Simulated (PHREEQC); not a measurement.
PHREEQC input (ion-association model, phreeqc.dat):

```
SOLUTION 1
  temp 25
  pressure 300
  units mol/kgw
  pH 7 charge
  Cl 0.0034
  S(6) 0.00032
  Li 0.00042
  Na 0.00022
END
```

Output (species under 1e-12 mol/kgw left out):

```
Initial solution 1.

-----------------------------Solution composition------------------------------

	Elements           Molality       Moles

	Cl                3.400e-03   3.400e-03
	Li                4.200e-04   4.200e-04
	Na                2.200e-04   2.200e-04
	S(6)              3.200e-04   3.200e-04

----------------------------Description of solution----------------------------

                                       pH  =   2.502      Charge balance
                                       pe  =   4.000
    Specific Conductance (µS/cm,  25°C)  = 1436
                        Density (g/cm³)  =   1.01036
                               Volume (L)  =   0.98991
                        Activity of water  =   1.000
                 Ionic strength (mol/kgw)  =   4.261e-03
                       Mass of water (kg)  =   1.000e+00
                 Total alkalinity (eq/kg)  =  -3.400e-03
                       Temperature (°C)  =  25.00
                           Pressure (atm)  = 300.00
                  Electrical balance (eq)  =   5.691e-15
 Percent error, 100*(Cat-|An|)/(Cat+|An|)  =   0.00
                               Iterations  =   8
                                  Total H  = 1.110158e+02
                                  Total O  = 5.550750e+01

----------------------------Distribution of species----------------------------

                                               Log       Log       Log    mole V
   Species          Molality    Activity  Molality  Activity     Gamma  cm³/mol

   H+              3.351e-03   3.145e-03    -2.475    -2.502    -0.028      0.00
   OH-             4.455e-12   4.153e-12   -11.351   -11.382    -0.031     -3.05
   H2O             5.551e+01   9.999e-01     1.744    -0.000     0.000     17.83
Cl            3.400e-03
   Cl-             3.400e-03   3.170e-03    -2.469    -2.499    -0.030     18.28
Li            4.200e-04
   Li+             4.196e-04   3.924e-04    -3.377    -3.406    -0.029     -0.63
   LiSO4-          4.410e-07   4.119e-07    -6.356    -6.385    -0.030     (0)
Na            2.200e-04
   Na+             2.198e-04   2.052e-04    -3.658    -3.688    -0.030     -0.54
   NaSO4-          2.281e-07   2.132e-07    -6.642    -6.671    -0.029     12.24
S(6)          3.200e-04
   SO4-2           2.704e-04   2.057e-04    -3.568    -3.687    -0.119     13.41
   HSO4-           4.890e-05   4.562e-05    -4.311    -4.341    -0.030     39.71
   LiSO4-          4.410e-07   4.119e-07    -6.356    -6.385    -0.030     (0)
   NaSO4-          2.281e-07   2.132e-07    -6.642    -6.671    -0.029     12.24

------------------------------Saturation indices-------------------------------

  Phase               SI** log IAP   log K(298 K, 300 atm)

  H2(g)           -13.05    -16.31   -3.25  H2
  H2O(g)           -1.41     -0.00    1.41  H2O
  Halite           -7.81     -6.19    1.62  NaCl
  O2(g)           -56.99    -60.04   -3.05  O2

**For a gas, SI = log10(fugacity). Fugacity = pressure * phi / 1 atm.
  For ideal gases, phi = 1.
```

This is a speciation only: nothing precipitates in the calculation. Under pressure, the constants of complexes without a molar volume in the database are unreliable. Rows of some solids may be left out of the saturation table. The pe isn't typed and stays at its default of 4, so the indices of metals, sulfur and redox gases mean little. Solids without a molar volume get a wrong pressure term in the table.
